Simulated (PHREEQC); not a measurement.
PHREEQC input (ion-association model, wateq4f.dat):

```
SOLUTION 1
  temp 10
  units mmol/kgw
  pH 7 charge
  Cl 24.093
  Zn 12
  Na 0.093
  S(6) 0.037
  Mn(2) 0.037
END
```

Output (species under 1e-10 mol/kgw left out):

```
Initial solution 1.

-----------------------------Solution composition------------------------------

	Elements           Molality       Moles

	Cl                2.409e-02   2.409e-02
	Mn(2)             3.700e-05   3.700e-05
	Na                9.300e-05   9.300e-05
	S(6)              3.700e-05   3.700e-05
	Zn                1.200e-02   1.200e-02

----------------------------Description of solution----------------------------

                                       pH  =   5.620      Charge balance
                                       pe  =   4.000
                        Activity of water  =   0.999
                 Ionic strength (mol/kgw)  =   3.576e-02
                       Mass of water (kg)  =   1.000e+00
                 Total alkalinity (eq/kg)  =   6.761e-15
                       Temperature (°C)  =  10.00
                  Electrical balance (eq)  =   1.494e-13
 Percent error, 100*(Cat-|An|)/(Cat+|An|)  =   0.00
                               Iterations  =   6
                                  Total H  = 1.110124e+02
                                  Total O  = 5.550637e+01

----------------------------Distribution of species----------------------------

                                               Log       Log       Log    mole V
   Species          Molality    Activity  Molality  Activity     Gamma  cm³/mol

   H+              2.759e-06   2.400e-06    -5.559    -5.620    -0.061      0.00
   OH-             1.456e-09   1.218e-09    -8.837    -8.914    -0.077     (0)
   H2O             5.551e+01   9.994e-01     1.744    -0.000     0.000     18.02
Cl            2.409e-02
   Cl-             2.388e-02   2.001e-02    -1.622    -1.699    -0.077     (0)
   ZnCl+           1.997e-04   1.679e-04    -3.700    -3.775    -0.076     (0)
   ZnCl2           3.273e-06   3.300e-06    -5.485    -5.481     0.004     (0)
   MnCl+           1.796e-06   1.522e-06    -5.746    -5.818    -0.072     (0)
   ZnOHCl          1.711e-06   1.726e-06    -5.767    -5.763     0.004     (0)
   ZnCl3-          8.019e-08   6.739e-08    -7.096    -7.171    -0.076     (0)
   MnCl2           1.318e-08   1.329e-08    -7.880    -7.876     0.004     (0)
   ZnCl4-2         1.157e-09   5.962e-10    -8.937    -9.225    -0.288     (0)
Mn(2)         3.700e-05
   Mn+2            3.516e-05   1.867e-05    -4.454    -4.729    -0.275     (0)
   MnCl+           1.796e-06   1.522e-06    -5.746    -5.818    -0.072     (0)
   MnSO4           2.784e-08   2.807e-08    -7.555    -7.552     0.004     (0)
   MnCl2           1.318e-08   1.329e-08    -7.880    -7.876     0.004     (0)
Na            9.300e-05
   Na+             9.300e-05   7.864e-05    -4.032    -4.104    -0.073     (0)
   NaSO4-          4.794e-09   4.074e-09    -8.319    -8.390    -0.071     (0)
S(6)          3.700e-05
   SO4-2           2.224e-05   1.143e-05    -4.653    -4.942    -0.289     (0)
   ZnSO4           1.472e-05   1.484e-05    -4.832    -4.829     0.004     (0)
   MnSO4           2.784e-08   2.807e-08    -7.555    -7.552     0.004     (0)
   NaSO4-          4.794e-09   4.074e-09    -8.319    -8.390    -0.071     (0)
   Zn(SO4)2-2      3.072e-09   1.556e-09    -8.513    -8.808    -0.295     (0)
   HSO4-           2.327e-09   1.964e-09    -8.633    -8.707    -0.074     (0)
Zn            1.200e-02
   Zn+2            1.178e-02   6.255e-03    -1.929    -2.204    -0.275     (0)
   ZnCl+           1.997e-04   1.679e-04    -3.700    -3.775    -0.076     (0)
   ZnSO4           1.472e-05   1.484e-05    -4.832    -4.829     0.004     (0)
   ZnCl2           3.273e-06   3.300e-06    -5.485    -5.481     0.004     (0)
   ZnOHCl          1.711e-06   1.726e-06    -5.767    -5.763     0.004     (0)
   ZnOH+           1.022e-06   8.618e-07    -5.991    -6.065    -0.074     (0)
   ZnCl3-          8.019e-08   6.739e-08    -7.096    -7.171    -0.076     (0)
   Zn(OH)2         1.354e-08   1.365e-08    -7.868    -7.865     0.004     (0)
   Zn(SO4)2-2      3.072e-09   1.556e-09    -8.513    -8.808    -0.295     (0)
   ZnCl4-2         1.157e-09   5.962e-10    -8.937    -9.225    -0.288     (0)

------------------------------Saturation indices-------------------------------

  Phase               SI** log IAP   log K(283 K,   1 atm)

  Bianchite        -5.39     -7.15   -1.76  ZnSO4:6H2O
  Birnessite      -17.85     25.75   43.60  MnO2
  Goslarite        -5.06     -7.15   -2.09  ZnSO4:7H2O
  H2(g)           -19.24    -22.32   -3.08  H2
  H2O(g)           -1.92     -0.00    1.92  H2O
  Halite           -7.35     -5.80    1.55  NaCl
  Hausmannite     -26.17     38.77   64.94  Mn3O4
  Manganite        -9.21     16.13   25.34  MnOOH
  Mirabilite      -11.30    -13.15   -1.85  Na2SO4:10H2O
  MnCl2:4H2O      -10.16     -8.13    2.04  MnCl2:4H2O
  MnSO4           -12.94     -9.67    3.27  MnSO4
  Nsutite         -16.81     25.75   42.56  MnO2
  O2(g)           -50.07    -52.84   -2.77  O2
  Pyrochroite      -8.69      6.51   15.20  Mn(OH)2
  Pyrolusite      -18.16     25.75   43.91  MnO2
  Thenardite      -12.99    -13.15   -0.16  Na2SO4
  Zincite(c)       -2.95      9.04   11.99  ZnO
  Zincosite       -10.90     -7.15    3.76  ZnSO4
  Zn(OH)2-a        -3.41      9.04   12.45  Zn(OH)2
  Zn(OH)2-b        -2.71      9.04   11.75  Zn(OH)2
  Zn(OH)2-c        -3.16      9.04   12.20  Zn(OH)2
  Zn(OH)2-e        -2.46      9.04   11.50  Zn(OH)2
  Zn(OH)2-g        -2.67      9.04   11.71  Zn(OH)2
  Zn2(OH)2SO4      -5.61      1.89    7.50  Zn2(OH)2SO4
  Zn2(OH)3Cl       -4.45     10.75   15.20  Zn2(OH)3Cl
  Zn3O(SO4)2      -26.68     -5.26   21.43  ZnO:2ZnSO4
  Zn4(OH)6SO4      -8.44     19.96   28.40  Zn4(OH)6SO4
  Zn5(OH)8Cl2      -7.96     30.54   38.50  Zn5(OH)8Cl2
  ZnCl2           -13.31     -5.60    7.71  ZnCl2
  ZnMetal         -37.39    -10.20   27.19  Zn
  ZnO(a)           -2.27      9.04   11.31  ZnO
  ZnSO4:H2O        -6.99     -7.15   -0.16  ZnSO4:H2O

**For a gas, SI = log10(fugacity). Fugacity = pressure * phi / 1 atm.
  For ideal gases, phi = 1.
```

This is a speciation only: nothing precipitates in the calculation. Species that the database lacks are ignored. Away from 25 °C the constants follow the database's enthalpies or fits; those with neither stay at their 25 °C values. Rows of some solids may be left out of the saturation table. The pe isn't typed and stays at its default of 4, so the indices of metals, sulfur and redox gases mean little. Solids whose constants lack an enthalpy keep their 25 °C log K in the table.
